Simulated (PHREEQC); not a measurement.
Part of a PHREEQC output (ion-association model, wateq4f.dat) (species under 1e-09 mol/kgw left out):

```
Initial solution 1.

-----------------------------Solution composition------------------------------

	Elements           Molality       Moles

	B                 8.800e-04   8.800e-04
	Cl                2.170e-02   2.170e-02
	Cu(2)             8.000e-03   8.000e-03
	F                 3.520e-03   3.520e-03
	Fe(3)             1.900e-03   1.900e-03

----------------------------Description of solution----------------------------

                                       pH  =   2.545      Charge balance
                                       pe  =   4.000
                        Activity of water  =   0.999
                 Ionic strength (mol/kgw)  =   3.001e-02
                       Mass of water (kg)  =   1.000e+00
                 Total alkalinity (eq/kg)  =  -7.320e-03
                       Temperature (°C)  =  25.00
                  Electrical balance (eq)  =  -1.651e-13
 Percent error, 100*(Cat-|An|)/(Cat+|An|)  =  -0.00
                               Iterations  =  11
                                  Total H  = 1.110186e+02
                                  Total O  = 5.550887e+01

----------------------------Distribution of species----------------------------

                                               Log       Log       Log    mole V
   Species          Molality    Activity  Molality  Activity     Gamma  cm³/mol

   H+              3.258e-03   2.848e-03    -2.487    -2.545    -0.058      0.00
   H2O             5.551e+01   9.994e-01     1.744    -0.000     0.000     18.07
B             8.800e-04
   H3BO3           8.792e-04   8.853e-04    -3.056    -3.053     0.003     (0)
   BF2(OH)2-       5.499e-07   4.602e-07    -6.260    -6.337    -0.077     (0)
   BF3OH-          1.124e-07   9.404e-08    -6.949    -7.027    -0.077     (0)
   BF4-            8.530e-08   7.139e-08    -7.069    -7.146    -0.077     (0)
   BF(OH)3-        2.754e-08   2.305e-08    -7.560    -7.637    -0.077     (0)
Cl            2.170e-02
   Cl-             2.145e-02   1.812e-02    -1.669    -1.742    -0.073     (0)
   CuCl+           2.432e-04   2.060e-04    -3.614    -3.686    -0.072     (0)
   FeCl+2          3.574e-06   1.897e-06    -5.447    -5.722    -0.275     (0)
   CuCl2           1.991e-06   2.005e-06    -5.701    -5.698     0.003     (0)
   FeCl2+          1.807e-07   1.535e-07    -6.743    -6.814    -0.071     (0)
Cu(2)         8.000e-03
   Cu+2            7.749e-03   4.225e-03    -2.111    -2.374    -0.263     (0)
   CuCl+           2.432e-04   2.060e-04    -3.614    -3.686    -0.072     (0)
   CuF+            5.916e-06   5.027e-06    -5.228    -5.299    -0.071     (0)
   CuCl2           1.991e-06   2.005e-06    -5.701    -5.698     0.003     (0)
   CuOH+           1.750e-08   1.482e-08    -7.757    -7.829    -0.072     (0)
F             3.520e-03
   FeF2+           1.096e-03   9.352e-04    -2.960    -3.029    -0.069     (0)
   FeF+2           6.768e-04   3.592e-04    -3.170    -3.445    -0.275     (0)
   HF              2.774e-04   2.793e-04    -3.557    -3.554     0.003     (0)
   FeF3            9.625e-05   9.692e-05    -4.017    -4.014     0.003     (0)
   F-              7.748e-05   6.539e-05    -4.111    -4.184    -0.074     (0)
   CuF+            5.916e-06   5.027e-06    -5.228    -5.299    -0.071     (0)
   BF2(OH)2-       5.499e-07   4.602e-07    -6.260    -6.337    -0.077     (0)
   H2F2            2.019e-07   2.033e-07    -6.695    -6.692     0.003     (0)
   BF3OH-          1.124e-07   9.404e-08    -6.949    -7.027    -0.077     (0)
   BF4-            8.530e-08   7.139e-08    -7.069    -7.146    -0.077     (0)
   HF2-            8.304e-08   7.008e-08    -7.081    -7.154    -0.074     (0)
   BF(OH)3-        2.754e-08   2.305e-08    -7.560    -7.637    -0.077     (0)
Fe(3)         1.900e-03
   FeF2+           1.096e-03   9.352e-04    -2.960    -3.029    -0.069     (0)
   FeF+2           6.768e-04   3.592e-04    -3.170    -3.445    -0.275     (0)
   FeF3            9.625e-05   9.692e-05    -4.017    -4.014     0.003     (0)
   FeOH+2          1.480e-05   7.853e-06    -4.830    -5.105    -0.275     (0)
   Fe+3            1.163e-05   3.466e-06    -4.934    -5.460    -0.526     (0)
   FeCl+2          3.574e-06   1.897e-06    -5.447    -5.722    -0.275     (0)
   Fe(OH)2+        1.066e-06   9.125e-07    -5.972    -6.040    -0.068     (0)
   FeCl2+          1.807e-07   1.535e-07    -6.743    -6.814    -0.071     (0)
   Fe2(OH)2+4      2.246e-08   1.660e-09    -7.649    -8.780    -1.131     (0)

------------------------------Saturation indices-------------------------------

  Phase               SI** log IAP   log K(298 K,   1 atm)

  Atacamite        -6.19      1.15    7.34  Cu2(OH)3Cl
  Cu(OH)2          -5.92      2.72    8.64  Cu(OH)2
  CuF2            -10.12    -10.74   -0.62  CuF2
  CuF2:2H2O        -6.19    -10.74   -4.55  CuF2:2H2O
  Fe(OH)2.7Cl.3     3.93      0.89   -3.04  Fe(OH)2.7Cl0.3
  Fe(OH)3(a)       -2.72      2.18    4.89  Fe(OH)3
  Goethite          3.18      2.18   -1.00  FeOOH
  H2(g)           -13.09    -16.24   -3.15  H2
  H2O(g)           -1.51     -0.00    1.51  H2O
  Hematite          8.36      4.35   -4.01  Fe2O3
  Maghemite        -2.03      4.35    6.39  Fe2O3
  Melanothallite   -9.59     -5.86    3.73  CuCl2
  O2(g)           -57.01    -59.90   -2.89  O2
  Tenorite         -4.90      2.72    7.62  CuO

**For a gas, SI = log10(fugacity). Fugacity = pressure * phi / 1 atm.
  For ideal gases, phi = 1.
```

Q: What share of the Fe does its main species hold, and what mean charge does dissolved Fe carry?

A: FeF2+ holds 58 % of the Fe; over all its species the charge per Fe is 1.33.

No solid was allowed to form. The solution is supersaturated, for example in Hematite (slow to form), Goethite (slow to form), so a real one may precipitate; this is no full list. Real BF4- forms and hydrolyses slowly; the run takes it at equilibrium. Fluoro complexes past AlF4- and FeF3 are missing from the database. Rows of some solids may be left out of the saturation table. The pe isn't typed and stays at its default of 4, so the indices of metals, sulfur and redox gases mean little.
